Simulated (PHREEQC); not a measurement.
Part of a PHREEQC output (ion-association model, phreeqc.dat) (species under 1e-09 mol/kgw left out):

```
Initial solution 1.

-----------------------------Solution composition------------------------------

	Elements           Molality       Moles

	C(4)              1.000e-02   1.000e-02
	K                 2.000e-02   2.000e-02

----------------------------Description of solution----------------------------

                                       pH  =  10.230      Charge balance
                                       pe  =   4.000
    Specific Conductance (µS/cm,  70°C)  = 6125
                        Density (g/cm³)  =   0.97895
                               Volume (L)  =   1.02297
                        Activity of water  =   0.999
                 Ionic strength (mol/kgw)  =   2.673e-02
                       Mass of water (kg)  =   1.000e+00
                 Total alkalinity (eq/kg)  =   2.000e-02
                       Total CO2 (mol/kg)  =   1.000e-02
                       Temperature (°C)  =  70.00
                  Electrical balance (eq)  =   7.775e-11
 Percent error, 100*(Cat-|An|)/(Cat+|An|)  =   0.00
                               Iterations  =   8
                                  Total H  = 1.110190e+02
                                  Total O  = 5.553949e+01

----------------------------Distribution of species----------------------------

                                               Log       Log       Log    mole V
   Species          Molality    Activity  Molality  Activity     Gamma  cm³/mol

   OH-             3.272e-03   2.743e-03    -2.485    -2.562    -0.077     -4.02
   H2O             5.551e+01   9.994e-01     1.744    -0.000     0.000     18.43
C(4)          1.000e-02
   CO3-2           6.728e-03   3.520e-03    -2.172    -2.454    -0.281     -6.75
   HCO3-           3.271e-03   2.782e-03    -2.485    -2.556    -0.070     25.94
   CO2             3.313e-07   3.333e-07    -6.480    -6.477     0.003     36.77
K             2.000e-02
   K+              2.000e-02   1.678e-02    -1.699    -1.775    -0.076     10.00

------------------------------Saturation indices-------------------------------

  Phase               SI** log IAP   log K(343 K,   1 atm)

  CO2(g)           -4.63     -6.48   -1.85  CO2
  H2(g)           -28.64    -31.78   -3.14  H2
  H2O(g)           -0.52     -0.00    0.51  H2O
  O2(g)           -13.11    -16.20   -3.09  O2

**For a gas, SI = log10(fugacity). Fugacity = pressure * phi / 1 atm.
  For ideal gases, phi = 1.
```

Question: What share of the C does its main species hold, and what mean charge does dissolved C carry?

Answer: CO3-2 holds 67 % of the C; over all its species the charge per C is -1.67.

This is a speciation only: nothing precipitates in the calculation. Complexes and solids missing from the database can't appear. Constants without temperature data keep their 25 °C values here. Rows of some solids may be left out of the saturation table. The pe isn't typed and stays at its default of 4, so the indices of metals, sulfur and redox gases mean little. Solids whose constants lack an enthalpy keep their 25 °C log K in the table.
